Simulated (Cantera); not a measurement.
Mixture: C2H4 : O2 : N2 = 1 : 2.31 : 8.68 (molar parts), at 760 Torr, adiabatic and at constant pressure. Ignition delay is the time to a rise of 400 K.

Cantera simulation using GRI-Mech 3.0 (53 species, 325 reactions); the numbers are that mechanism's predictions, not measurements. GRI-Mech 3.0 was tuned for natural gas; its chemistry of ethylene as a main component is partial and can be far from experiment.

**Question.** What does this change do: pressure from 760 Torr to 2780 Torr?

**Answer.** 
| quantity | before | after |
|---|---|---|
| delay at 1225 K | 0.283 ms | 0.380 ms |
| delay at 1325 K | 81.9 µs | 47.5 µs |
| delay at 1425 K | 42.4 µs | 16.1 µs |
| delay at 1525 K | 26.6 µs | 8.71 µs |
| delay at 1625 K | 18.5 µs | 5.66 µs |
| delay at 1725 K | 13.6 µs | 4.03 µs |
| apparent activation energy between 1525 and 1725 K | 73 kJ/mol | 84 kJ/mol |
